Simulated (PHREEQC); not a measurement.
# Buffer: an equilibrium model

A solution holds 0.19 mol HF, 0.0045 mol Na2CO3 and 0.0048 mol NaCl per kg of water, at 20 °C. Closed to the air; pH follows from the charge balance.

Computed with PHREEQC (ion-association model, wateq4f.dat).

Each row changes one thing in this solution. Precipitation was switched off in this run.

```csv
case,pH,ionic strength (mol/kgw),HCO3- (mol/kgw),NaHCO3 (mol/kgw),SI of Halite (NaCl),SI of Nahcolite (NaHCO3)
as made,2.15,0.0217,3.02e-7,1.76e-9,-5.88,-7.91
Na2CO3 from 0.0045 to 0.00495 mol/kgw,2.17,0.0223,3.46e-7,2.14e-9,-5.85,-7.82
diluted 5-fold with water,2.41,0.00699,1.04e-7,1.35e-10,-7.22,-9.02
HF left out,10.93,0.0168,0.000659,3.85e-6,-5.87,-4.57
0.041 mol/kgw CsI added,2.13,0.0635,3.13e-7,1.58e-9,-5.94,-7.95
```

wateq4f.dat counts part of the HF as a dimer, H2F2, which phreeqc.dat doesn't know; its constant is uncertain.
